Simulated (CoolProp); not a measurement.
A single-stage vapour-compression cycle with the fluid: evaporating at 201.15 K (dew point), condensing at 243.15 K (bubble point), superheat 2 K, subcooling 0 K, compressor efficiency 0.65, no pressure losses. The same conditions are run with several fluids, on thermodynamics alone (safety and materials aside).

Values from CoolProp's reference Helmholtz-energy equation of state of each fluid (CHF3 (R23): Penoncello 2003; ethane: Bücker 2006; fluoroethane (R161): Wu 2012; R22: Kamei 1995; chlorine: Thol 2021; hydrogen chloride: Thol 2018).

```json
[
 {"fluid": "CHF3 (R23)", "cooling COP": "2.47", "pressure ratio": "5.76", "discharge temperature (K)": "313.9", "refrigerating effect (kJ/kg)": "176", "volumetric capacity (kJ/m³)": "1360"},
 {"fluid": "ethane", "cooling COP": "2.50", "pressure ratio": "4.65", "discharge temperature (K)": "300.7", "refrigerating effect (kJ/kg)": "356", "volumetric capacity (kJ/m³)": "1540"},
 {"fluid": "fluoroethane (R161)", "cooling COP": "2.64", "pressure ratio": "9.34", "discharge temperature (K)": "330.2", "refrigerating effect (kJ/kg)": "380", "volumetric capacity (kJ/m³)": "165"},
 {"fluid": "R22", "cooling COP": "2.62", "pressure ratio": "9.11", "discharge temperature (K)": "334.2", "refrigerating effect (kJ/kg)": "208", "volumetric capacity (kJ/m³)": "193"},
 {"fluid": "chlorine", "cooling COP": "2.49", "pressure ratio": "9.12", "discharge temperature (K)": "428.5", "refrigerating effect (kJ/kg)": "269", "volumetric capacity (kJ/m³)": "150"},
 {"fluid": "hydrogen chloride", "cooling COP": "2.45", "pressure ratio": "5.37", "discharge temperature (K)": "386.6", "refrigerating effect (kJ/kg)": "359", "volumetric capacity (kJ/m³)": "1630"}
]
```
